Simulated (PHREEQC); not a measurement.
Metal-bearing waste water (model solution)

Consider water at 25 °C with 4.8 mmol/kgw Al2(SO4)3, 4.1 mmol/kgw CuCl2 and 1.2 mmol/kgw H2SO4. Closed to the air; pH follows from the charge balance.

Computed with PHREEQC (ion-association model, wateq4f.dat).

Each row changes one thing in this solution. Precipitation was switched off in this run.

```json
[
 {"case": "as made", "pH": "2.80", "ionic strength (mol/kgw)": "0.0370", "SO4-2 (mol/kgw)": "0.00600", "Cu+2 (mol/kgw)": "0.00309", "CuSO4 (mol/kgw)": "0.000978", "HSO4- (mol/kgw)": "0.000558", "SI of Chalcanthite (CuSO4:5H2O)": "-2.68", "SI of Tenorite (CuO)": "-4.82"},
 {"case": "temperature from 25 to 35 °C", "pH": "2.81", "ionic strength (mol/kgw)": "0.0360", "SO4-2 (mol/kgw)": "0.00578", "Cu+2 (mol/kgw)": "0.00306", "CuSO4 (mol/kgw)": "0.000988", "HSO4- (mol/kgw)": "0.000643", "SI of Chalcanthite (CuSO4:5H2O)": "-2.74", "SI of Tenorite (CuO)": "[?]"},
 {"case": "Al2(SO4)3 replaced by CaSO4 at the same molality", "pH": "[?]", "ionic strength (mol/kgw)": "0.0274", "SO4-2 (mol/kgw)": "0.00390", "Cu+2 (mol/kgw)": "0.00328", "CuSO4 (mol/kgw)": "0.000781", "HSO4- (mol/kgw)": "0.000415", "SI of Chalcanthite (CuSO4:5H2O)": "-2.78", "SI of Tenorite (CuO)": "-4.84"},
 {"case": "temperature from 25 to 85 °C", "pH": "2.96", "ionic strength (mol/kgw)": "0.0327", "SO4-2 (mol/kgw)": "0.00491", "Cu+2 (mol/kgw)": "0.00282", "CuSO4 (mol/kgw)": "0.000936", "HSO4- (mol/kgw)": "0.00144", "SI of Chalcanthite (CuSO4:5H2O)": "-3.02", "SI of Tenorite (CuO)": "[?]"},
 {"case": "0.00026 mol/kgw Sr(OH)2 added", "pH": "2.90", "ionic strength (mol/kgw)": "0.0372", "SO4-2 (mol/kgw)": "0.00605", "Cu+2 (mol/kgw)": "0.00308", "CuSO4 (mol/kgw)": "0.000981", "HSO4- (mol/kgw)": "0.000440", "SI of Chalcanthite (CuSO4:5H2O)": "-2.68", "SI of Tenorite (CuO)": "-4.61"},
 {"case": "Al2(SO4)3 from 0.0048 to 0.024 mol/kgw", "pH": "[?]", "ionic strength (mol/kgw)": "[?]", "SO4-2 (mol/kgw)": "0.0205", "Cu+2 (mol/kgw)": "0.00253", "CuSO4 (mol/kgw)": "0.00155", "HSO4- (mol/kgw)": "0.00107", "SI of Chalcanthite (CuSO4:5H2O)": "-2.47", "SI of Tenorite (CuO)": "-4.71"}
]
```

Q: Some entries are withheld; supply them.

A: 
- temperature from 25 to 35 °C, SI of Tenorite (CuO): -4.43
- Al2(SO4)3 replaced by CaSO4 at the same molality, pH: 2.76
- temperature from 25 to 85 °C, SI of Tenorite (CuO): -2.69
- Al2(SO4)3 from 0.0048 to 0.024 mol/kgw, pH: 2.95
- Al2(SO4)3 from 0.0048 to 0.024 mol/kgw, ionic strength (mol/kgw): 0.0998

Some of these states are supersaturated (in Boehmite (slow to form), Gibbsite (slow to form), Celestite, for instance). At this temperature some constants are extrapolated from 25 °C, and those without enthalpy data are left unchanged.
